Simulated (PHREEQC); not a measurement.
Predominance of Al at 25 °C: total Al 0.001 mol/kgw, C(4) 0.00021, in an inert sodium salt; pH is set by adding NaOH or an inert acid, and the ionic strength runs from 0.10 to 0.68 mol/kgw over the map. No CO2 enters from the air. The second axis is log10 of total S(6) in mol/kgw; Al is present as Al, under 0.21 atm of O2. Solids allowed: Gibbsite, Basaluminite. Others were left out.  Each point names the form that holds most of the Al.

Equilibrium calculation in PHREEQC: ion-association model, wateq4f.dat.

```
log total S(6) | pH from 4 to 13 in steps of 0.56
  -0.9 | 4  1  1  1  1  1  1  1  1  1  1  1  1  2  2  2  2
 -1.23 | 4  1  1  1  1  1  1  1  1  1  1  1  1  2  2  2  2
 -1.57 | 4  1  1  1  1  1  1  1  1  1  1  1  1  2  2  2  2
  -1.9 | 4  1  1  1  1  1  1  1  1  1  1  1  1  2  2  2  2
 -2.23 | 4  1  1  1  1  1  1  1  1  1  1  1  1  2  2  2  2
 -2.57 | 3  1  1  1  1  1  1  1  1  1  1  1  1  2  2  2  2
  -2.9 | 3  1  1  1  1  1  1  1  1  1  1  1  1  2  2  2  2
 -3.23 | 3  1  1  1  1  1  1  1  1  1  1  1  1  2  2  2  2
 -3.57 | 3  1  1  1  1  1  1  1  1  1  1  1  1  2  2  2  2
  -3.9 | 3  1  1  1  1  1  1  1  1  1  1  1  1  2  2  2  2
 -4.23 | 3  1  1  1  1  1  1  1  1  1  1  1  1  2  2  2  2
 -4.57 | 3  1  1  1  1  1  1  1  1  1  1  1  1  2  2  2  2
  -4.9 | 3  1  1  1  1  1  1  1  1  1  1  1  1  2  2  2  2
```

Key: 1 = Gibbsite (solid), 2 = Al(OH)4-, 3 = Al+3, 4 = AlSO4+.

Phases and species missing from the database can't appear, and slow reactions may keep a real system off this map.
